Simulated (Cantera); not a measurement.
An adiabatic, constant-pressure homogeneous reactor starts with CH4 : O2 : N2 = 1 : 1.18 : 5.41 (molar parts), equivalence ratio 1.7, at 1450 K and 668 Torr. Integrator tolerance rtol = 1e-08.

Detailed kinetics in Cantera: GRI-Mech 3.0 (53 species, 325 reactions).

Task: What does this change do: CH4 1 to 0.51 parts?

Result: 
| quantity | before | after |
|---|---|---|
| time of steepest temperature rise | 3.31 ms | 2.40 ms |
| temperature at 10.0 s | 2515 K | 2586 K |
| equilibrium temperature | 2515 K | 2586 K |
| x(CH4) at 10.0 s | 1.45e-12 (gas-phase equilibrium 1.64e-12) | <1e-12 (gas-phase equilibrium <1e-12) |
| x(O2) at 10.0 s | 9.41e-5 (gas-phase equilibrium 9.41e-5) | 0.0264 (gas-phase equilibrium 0.0264) |
| x(CH2O) at 10.0 s | 3.27e-9 (gas-phase equilibrium 3.27e-9) | 5.01e-11 (gas-phase equilibrium 5.01e-11) |
| x(H2O2) at 10.0 s | 9.02e-9 (gas-phase equilibrium 9.02e-9) | 1.62e-7 (gas-phase equilibrium 1.62e-7) |
| x(C2H4) at 10.0 s | <1e-12 (gas-phase equilibrium <1e-12) | <1e-12 (gas-phase equilibrium <1e-12) |
| x(C2H) at 10.0 s | <1e-12 (gas-phase equilibrium <1e-12) | <1e-12 (gas-phase equilibrium <1e-12) |
| x(CO2) at 10.0 s | 0.0219 (gas-phase equilibrium 0.0219) | 0.0511 (gas-phase equilibrium 0.0511) |

Task: What does this change do: 0.021 parts C2H6 added?

Result: 
| quantity | before | after |
|---|---|---|
| time of steepest temperature rise | 3.31 ms | 1.86 ms |
| temperature at 10.0 s | 2515 K | 2490 K |
| equilibrium temperature | 2515 K | 2490 K |
| x(CH4) at 10.0 s | 1.45e-12 (gas-phase equilibrium 1.64e-12) | 2.35e-12 (gas-phase equilibrium 2.65e-12) |
| x(O2) at 10.0 s | 9.41e-5 (gas-phase equilibrium 9.41e-5) | 5.67e-5 (gas-phase equilibrium 5.67e-5) |
| x(CH2O) at 10.0 s | 3.27e-9 (gas-phase equilibrium 3.27e-9) | 3.79e-9 (gas-phase equilibrium 3.79e-9) |
| x(H2O2) at 10.0 s | 9.02e-9 (gas-phase equilibrium 9.02e-9) | 6.41e-9 (gas-phase equilibrium 6.41e-9) |
| x(C2H4) at 10.0 s | <1e-12 (gas-phase equilibrium <1e-12) | <1e-12 (gas-phase equilibrium <1e-12) |
| x(C2H) at 10.0 s | <1e-12 (gas-phase equilibrium <1e-12) | <1e-12 (gas-phase equilibrium <1e-12) |
| x(CO2) at 10.0 s | 0.0219 (gas-phase equilibrium 0.0219) | 0.0205 (gas-phase equilibrium 0.0205) |
